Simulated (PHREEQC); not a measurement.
## Buffer with copper plating or etch bath: an equilibrium model

Solution A (0.17 mol/kgw H3PO4 and 0.0018 mol/kgw Na2CO3) is mixed with solution B (9.5 mmol/kgw CuCl2, 30 mmol/kgw HNO3 and 4.6 mmol/kgw NaCl) at 62 °C; shares are by mass of water, 1 kg in all. Oxygen alone is held at its pressure in air (log pO2 = -0.68). CO2 from the air is kept out. The run lets Tenorite, Malachite, Atacamite, Cu2(OH)3NO3, Cu3(PO4)2:3H2O, Halite, Nahcolite, Natron precipitate or redissolve, and no other solid.

The numbers come from PHREEQC with the ion-association model, wateq4f.dat.

**Question.** Predict Cu+2 (mol/kgw), CuCl+ (mol/kgw) at share of solution B = 0, 0.4.

**Answer.** 
```
share of solution B  Cu+2 (mol/kgw)  CuCl+ (mol/kgw)
-------------------  --------------  ---------------
0                                 0                0
0.4                         0.00359         0.000211
```

Species that the database lacks are ignored. H3PO4, which wateq4f.dat lacks, is added to it with the constant of phreeqc.dat. Away from 25 °C the constants follow the database's enthalpies or fits; those with neither stay at their 25 °C values. The database has no phosphate complexes of Cu.
